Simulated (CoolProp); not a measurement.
A single-stage vapour-compression cycle with R1123: evaporating at 212.15 K (dew point), condensing at 272.15 K (bubble point), superheat 5 K, subcooling 5 K, compressor efficiency 0.6, no pressure losses. Each further row changes one setting.

Values from CoolProp's reference Helmholtz-energy equation of state, Akasaka 2020.

```csv
case,cooling COP,pressure ratio,discharge temperature (K),refrigerating effect (kJ/kg),volumetric capacity (kJ/m³)
as stated,1.63,10.3,342.9,155,745
evaporating temperature 217.15 K,1.87,(withheld),335.1,157,960
condensing temperature 267.15 K,(withheld),(withheld),334.5,162,780
subcooling 10 K,1.71,10.3,342.9,162,780
superheat 15 K,1.63,10.3,355.0,162,742
compressor efficiency 0.5,1.36,10.3,362.1,155,745
```

Question: What belongs in the gaps?

Answer: 
- evaporating temperature 217.15 K, pressure ratio: 7.99
- condensing temperature 267.15 K, cooling COP: 1.84
- condensing temperature 267.15 K, pressure ratio: 8.83
